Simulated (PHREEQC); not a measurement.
Predominance of Pb at 25 °C: total Pb 0.0009 mol/kgw, S(6) 0.00018, in an inert sodium salt; pH is set by adding NaOH or an inert acid, and the ionic strength runs from 0.015 to 0.33 mol/kgw over the map. No CO2 enters from the air. The second axis is log10 of total P in mol/kgw; Pb is present as Pb, under 0.21 atm of O2. Solids allowed: Litharge, Anglesite, Hxypyromorphite, Larnakite. Others were left out.  Each point names the form that holds most of the Pb.

Model: ion-association model, wateq4f.dat, run in PHREEQC.

```
log total P | pH from 1 to 9 in steps of 0.67
  -1.2 | 1 1 1 2 2 2 2 2 2 2 2 2 2
 -1.62 | 1 1 1 2 2 2 2 2 2 2 2 2 2
 -2.03 | 1 1 1 2 2 2 2 2 2 2 2 2 2
 -2.45 | 1 1 1 1 2 2 2 2 2 2 2 2 2
 -2.87 | 1 1 1 1 2 2 2 2 2 2 2 2 2
 -3.28 | 1 1 1 1 2 2 2 2 2 2 2 2 2
  -3.7 | 1 1 1 1 1 1 1 1 3 3 3 3 3
 -4.12 | 1 1 1 1 1 1 1 1 1 1 3 3 3
 -4.53 | 1 1 1 1 1 1 1 1 1 1 3 3 4
 -4.95 | 1 1 1 1 1 1 1 1 1 1 3 3 4
 -5.37 | 1 1 1 1 1 1 1 1 1 1 3 3 4
 -5.78 | 1 1 1 1 1 1 1 1 1 1 3 3 4
  -6.2 | 1 1 1 1 1 1 1 1 1 1 3 3 4
```

Key: 1 = Pb+2, 2 = Hxypyromorphite (solid), 3 = Larnakite (solid), 4 = Pb3(OH)4+2.

Phases and species missing from the database can't appear, and slow reactions may keep a real system off this map. H3PO4, which wateq4f.dat lacks, is added to it with the constant of phreeqc.dat. The database has no phosphate complexes of Pb.
